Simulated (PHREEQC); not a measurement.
3.4 g of hydrous ferric oxide (600 m²/g; 0.2 weak and 0.005 strong sites per Fe, Dzombak-Morel constants, diffuse double layer) in 1 kg of water with 0.1 mol/kgw of an inert sodium salt and 0.018 mol/kgw ZnSO4 and 0.016 mol/kgw BaCl2, at 25 °C; the pH is set by adding NaOH or the inert anion's acid. O2 is buffered at 0.21 atm. CO2 from the air is kept out. Precipitation was switched off in this run.

Base run: PHREEQC, ion-association model, wateq4f.dat. Each further column changes one thing. The table gives S sorbed (%).

| pH | base | no electrostatic term (-no_edl) | background salt from 0.1 to 0.01 mol/kgw | oxide from 3.4 to 17 g/kgw | 0.0015 mol/kgw NiCl2 added |
|---|---|---|---|---|---|
| 3 | 17.4 | 0.3 | 18.6 | 77.2 | 17.3 |
| 4 | 17.3 | 0.3 | 18.6 | 76.8 | 17.3 |
| 4.5 | 17.1 | 0.3 | 18.3 | ___ | 17.0 |
| 5 | 16.3 | 0.3 | 17.5 | 71.7 | 16.3 |
| 6 | 12.3 | 0.1 | ___ | ___ | 12.3 |
| 7 | 9.9 | 0.0 | 11.1 | 40.7 | 9.8 |
| 7.5 | 9.0 | 0.0 | ___ | 32.6 | 8.9 |
| 8 | 7.7 | 0.0 | 9.4 | 22.3 | 7.7 |
| 9 | 4.1 | 0.0 | ___ | 3.4 | 4.1 |

**Question.** Complete the blanks.

**Answer.** 
- 4.5, oxide from 3.4 to 17 g/kgw: 75.4
- 6, background salt from 0.1 to 0.01 mol/kgw: 13.4
- 6, oxide from 3.4 to 17 g/kgw: 56.5
- 7.5, background salt from 0.1 to 0.01 mol/kgw: 10.4
- 9, background salt from 0.1 to 0.01 mol/kgw: 5.5

In at least one series the solution becomes supersaturated in solids that the run did not let form, among them Barite, Zincite(c), Zn4(OH)6SO4, Zn5(OH)8Cl2. The oxide is taken as insoluble; below pH 4 it would dissolve.
